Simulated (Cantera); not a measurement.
Input: 1 mol C2F6, 0.16 mol HCl, 0.87 mol H2, held at 3323.15 K and 0.0100 bar.

These are equilibrium values from Cantera (NASA tables, ideal gas, pure condensed phases), not measurements of a reactor. The feed counts by its element totals alone. Kinetics and transport are ignored.

```csv
species,before,after
HF,0.203,0.369
F,0.565,0.246
H,0.0566,0.236
CF,0.0504,0.0206
Cl,0.0218,0.0332
C3,0.0523,0.0434
C2,0.0134,0.0118
C,0.0343,0.0322
H2,0.000213,0.00373
C2H2 (acetylene),5.53e-6,8.53e-5
HCl,0.000123,0.000782
CF2,0.00193,0.000344
CH,1.39e-5,5.47e-5
C2H,0.000381,0.00141
```
Gas species are given as mole fractions.

Problem. Which change was made?
A) temperature from 3323.15 K to 1775 K
B) C2F6 replaced by CHF3
C) temperature from 3323.15 K to 1948 K
D) H2 from 0.87 to 0.19 mol

Solution. B, C2F6 replaced by CHF3
